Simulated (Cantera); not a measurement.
A perfectly stirred reactor is fed with 2.79 % C2H4, 20.4 % O2, 76.8 % N2, equivalence ratio 0.41, at 100000 Pa; it is adiabatic with a 800 K inlet, and is followed from long to short residence time, starting on the burning branch (τ in s: 0.06, 0.023, 0.0087, 0.0033, 0.0013, 0.00049, 0.00019, 7.2e-05, 2.8e-05).

Cantera simulation using GRI-Mech 3.0 (53 species, 325 reactions); the numbers are that mechanism's predictions, not measurements. GRI-Mech 3.0 was tuned for natural gas; its chemistry of ethylene as a main component is partial and can be far from experiment.

Predict: blow-out, bracketed by the residence times tried; x(C2H4) at τ = 60.0 ms; x(O2) at τ = 60.0 ms; x(OH) at τ = 60.0 ms; x(CH2CO) at τ = 60.0 ms; x(O) at τ = 60.0 ms; x(C2H4) at τ = 1.30 ms; x(O2) at τ = 1.30 ms; x(OH) at τ = 1.30 ms; x(CH2CO) at τ = 1.30 ms; x(O) at τ = 1.30 ms.


```
Item                                                                           Value
------------------------------------------------  ----------------------------------
blow-out, bracketed by the residence times tried  burning at 72.0 µs, out at 28.0 µs
x(C2H4) at τ = 60.0 ms                                                       4.95e-6
x(O2) at τ = 60.0 ms                                                           0.120
x(OH) at τ = 60.0 ms                                                         0.00132
x(CH2CO) at τ = 60.0 ms                                                      3.42e-6
x(O) at τ = 60.0 ms                                                         0.000366
x(C2H4) at τ = 1.30 ms                                                       4.32e-5
x(O2) at τ = 1.30 ms                                                           0.121
x(OH) at τ = 1.30 ms                                                         0.00343
x(CH2CO) at τ = 1.30 ms                                                      3.28e-5
x(O) at τ = 1.30 ms                                                          0.00320
```
